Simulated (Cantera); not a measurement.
Source: NASA polynomial tables (part measured, part estimated), evaluated in Cantera. Values are per mole of reaction as written; species without (g) are pure solids or liquids, kept so even where they would boil at 1 bar.

3 NO2(g) + 5 Cr2O3 ⇌ 3 CrN + 7 CrO3(g)

```json
[
 {"T (K)": "300", "ΔH° (kJ)": "3170.5", "ΔS° (J/K)": "854.4", "ΔG° (kJ)": "2914.2", "log10 K": "-507.40"},
 {"T (K)": "350", "ΔH° (kJ)": "3163.2", "ΔS° (J/K)": "831.9", "ΔG° (kJ)": "2872.1", "log10 K": "-428.62"},
 {"T (K)": "500", "ΔH° (kJ)": "3148.8", "ΔS° (J/K)": "797.1", "ΔG° (kJ)": "2750.3", "log10 K": "-287.31"},
 {"T (K)": "650", "ΔH° (kJ)": "3137.2", "ΔS° (J/K)": "776.7", "ΔG° (kJ)": "2632.3", "log10 K": "-211.53"},
 {"T (K)": "800", "ΔH° (kJ)": "3124.9", "ΔS° (J/K)": "759.8", "ΔG° (kJ)": "2517.1", "log10 K": "-164.35"},
 {"T (K)": "950", "ΔH° (kJ)": "[?]", "ΔS° (J/K)": "[?]", "ΔG° (kJ)": "[?]", "log10 K": "[?]"},
 {"T (K)": "1100", "ΔH° (kJ)": "3100.1", "ΔS° (J/K)": "733.5", "ΔG° (kJ)": "2293.3", "log10 K": "-108.90"},
 {"T (K)": "1250", "ΔH° (kJ)": "[?]", "ΔS° (J/K)": "[?]", "ΔG° (kJ)": "[?]", "log10 K": "[?]"},
 {"T (K)": "1400", "ΔH° (kJ)": "3073.6", "ΔS° (J/K)": "712.2", "ΔG° (kJ)": "2076.5", "log10 K": "-77.47"},
 {"T (K)": "1550", "ΔH° (kJ)": "3059.6", "ΔS° (J/K)": "702.7", "ΔG° (kJ)": "1970.4", "log10 K": "-66.40"},
 {"T (K)": "1700", "ΔH° (kJ)": "3044.9", "ΔS° (J/K)": "693.6", "ΔG° (kJ)": "1865.7", "log10 K": "-57.32"}
]
```

Task: What belongs in the gaps?

Result: 
- 950, ΔH° (kJ): 3112.7
- 950, ΔS° (J/K): 745.8
- 950, ΔG° (kJ): 2404.2
- 950, log10 K: -132.19
- 1250, ΔH° (kJ): 3087.1
- 1250, ΔS° (J/K): 722.4
- 1250, ΔG° (kJ): 2184.1
- 1250, log10 K: -91.27
